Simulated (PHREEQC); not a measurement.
Part of a PHREEQC output (ion-association model, phreeqc.dat) (species under 1e-09 mol/kgw left out):

```
Initial solution 1.

-----------------------------Solution composition------------------------------

	Elements           Molality       Moles

	N(5)              4.334e-01   4.334e-01
	Na                2.400e-04   2.400e-04
	Pb                6.600e-03   6.600e-03
	Zn                2.100e-01   2.100e-01

----------------------------Description of solution----------------------------

                                       pH  =   5.096      Charge balance
                                       pe  =   4.000
    Specific Conductance (µS/cm,  25°C)  = 31729
                        Density (g/cm³)  =   1.03078
                               Volume (L)  =   1.01086
                        Activity of water  =   0.989
                 Ionic strength (mol/kgw)  =   6.420e-01
                       Mass of water (kg)  =   1.000e+00
                 Total alkalinity (eq/kg)  =  -8.068e-15
                       Temperature (°C)  =  25.00
                  Electrical balance (eq)  =   1.188e-12
 Percent error, 100*(Cat-|An|)/(Cat+|An|)  =   0.00
                               Iterations  =   7
                                  Total H  = 1.110125e+02
                                  Total O  = 5.680655e+01

----------------------------Distribution of species----------------------------

                                               Log       Log       Log    mole V
   Species          Molality    Activity  Molality  Activity     Gamma  cm³/mol

   H+              1.059e-05   8.012e-06    -4.975    -5.096    -0.121      0.00
   OH-             2.039e-09   1.249e-09    -8.691    -8.903    -0.213     -2.68
   H2O             5.551e+01   9.890e-01     1.744    -0.005     0.000     18.07
N(5)          4.334e-01
   NO3-            4.294e-01   2.538e-01    -0.367    -0.595    -0.228     30.27
   PbNO3+          4.003e-03   2.977e-03    -2.398    -2.526    -0.129     (0)
Na            2.400e-04
   Na+             2.400e-04   1.721e-04    -3.620    -3.764    -0.144     -0.53
Pb            6.600e-03
   PbNO3+          4.003e-03   2.977e-03    -2.398    -2.526    -0.129     (0)
   Pb+2            2.593e-03   7.929e-04    -2.586    -3.101    -0.515    -14.27
   PbOH+           2.566e-06   1.908e-06    -5.591    -5.719    -0.129     (0)
   Pb2OH+3         4.872e-07   3.388e-08    -6.312    -7.470    -1.158     (0)
Zn            2.100e-01
   Zn+2            2.100e-01   4.134e-02    -0.678    -1.384    -0.706    -24.12
   ZnOH+           7.525e-06   5.596e-06    -5.124    -5.252    -0.129     (0)
   Zn(OH)2         6.840e-09   7.930e-09    -8.165    -8.101     0.064     (0)

------------------------------Saturation indices-------------------------------

  Phase               SI** log IAP   log K(298 K,   1 atm)

  H2(g)           -18.24    -21.34   -3.10  H2
  H2O(g)           -1.51     -0.00    1.50  H2O
  O2(g)           -46.81    -49.70   -2.89  O2
  Pb(OH)2          -1.07      7.08    8.15  Pb(OH)2
  Zn(OH)2(e)       -2.70      8.80   11.50  Zn(OH)2

**For a gas, SI = log10(fugacity). Fugacity = pressure * phi / 1 atm.
  For ideal gases, phi = 1.
```

Task: What share of the Pb does its main species hold, and what mean charge does dissolved Pb carry?

Result: PbNO3+ holds 61 % of the Pb; over all its species the charge per Pb is 1.39.

No solid was allowed to form. Complexes and solids missing from the database can't appear. Rows of some solids may be left out of the saturation table. The pe isn't typed and stays at its default of 4, so the indices of metals, sulfur and redox gases mean little.
